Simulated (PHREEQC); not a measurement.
Part of a PHREEQC output (ion-association model, phreeqc.dat) (species under 1e-09 mol/kgw left out):

```
Initial solution 1.

-----------------------------Solution composition------------------------------

	Elements           Molality       Moles

	Cl                1.300e-04   1.300e-04
	Fe(2)             5.400e-04   5.400e-04
	Na                1.300e-04   1.300e-04
	S(6)              5.400e-04   5.400e-04

----------------------------Description of solution----------------------------

                                       pH  =   6.513      Charge balance
                                       pe  =   4.000
    Specific Conductance (µS/cm,  20°C)  = 127
                        Density (g/cm³)  =   0.99829
                               Volume (L)  =   1.00180
                        Activity of water  =   1.000
                 Ionic strength (mol/kgw)  =   2.176e-03
                       Mass of water (kg)  =   1.000e+00
                 Total alkalinity (eq/kg)  =   1.360e-16
                       Temperature (°C)  =  20.00
                  Electrical balance (eq)  =   1.709e-15
 Percent error, 100*(Cat-|An|)/(Cat+|An|)  =   0.00
                               Iterations  =   4
                                  Total H  = 1.110124e+02
                                  Total O  = 5.550838e+01

----------------------------Distribution of species----------------------------

                                               Log       Log       Log    mole V
   Species          Molality    Activity  Molality  Activity     Gamma  cm³/mol

   H+              3.220e-07   3.070e-07    -6.492    -6.513    -0.021      0.00
   OH-             2.348e-08   2.230e-08    -7.629    -7.652    -0.022     -4.31
   H2O             5.551e+01   1.000e+00     1.744    -0.000     0.000     18.05
Cl            1.300e-04
   Cl-             1.299e-04   1.234e-04    -3.886    -3.909    -0.022     17.92
   FeCl+           7.513e-08   7.138e-08    -7.124    -7.146    -0.022     (0)
Fe(2)         5.400e-04
   Fe+2            5.113e-04   4.190e-04    -3.291    -3.378    -0.086    -22.42
   FeSO4           2.835e-05   2.837e-05    -4.547    -4.547     0.000     24.60
   FeOH+           3.104e-07   2.951e-07    -6.508    -6.530    -0.022     (0)
   FeCl+           7.513e-08   7.138e-08    -7.124    -7.146    -0.022     (0)
Na            1.300e-04
   Na+             1.297e-04   1.233e-04    -3.887    -3.909    -0.022     -1.74
   NaSO4-          2.629e-07   2.500e-07    -6.580    -6.602    -0.022     13.99
S(6)          5.400e-04
   SO4-2           5.114e-04   4.178e-04    -3.291    -3.379    -0.088     13.85
   FeSO4           2.835e-05   2.837e-05    -4.547    -4.547     0.000     24.60
   NaSO4-          2.629e-07   2.500e-07    -6.580    -6.602    -0.022     13.99
   HSO4-           1.180e-08   1.121e-08    -7.928    -7.950    -0.022     39.92

------------------------------Saturation indices-------------------------------

  Phase               SI** log IAP   log K(293 K,   1 atm)

  H2(g)           -21.07    -24.15   -3.09  H2
  H2O(g)           -1.63     -0.00    1.63  H2O
  Halite           -9.38     -7.82    1.57  NaCl
  Melanterite      -4.49     -6.76   -2.27  FeSO4:7H2O
  O2(g)           -42.86    -45.71   -2.85  O2

**For a gas, SI = log10(fugacity). Fugacity = pressure * phi / 1 atm.
  For ideal gases, phi = 1.
```

Question: What share of the S does its main species hold, and what mean charge does dissolved S carry?

Answer: SO4-2 holds 95 % of the S; over all its species the charge per S is -1.89.

This is a speciation only: nothing precipitates in the calculation. Complexes and solids missing from the database can't appear. Rows of some solids may be left out of the saturation table. The pe isn't typed and stays at its default of 4, so the indices of metals, sulfur and redox gases mean little.
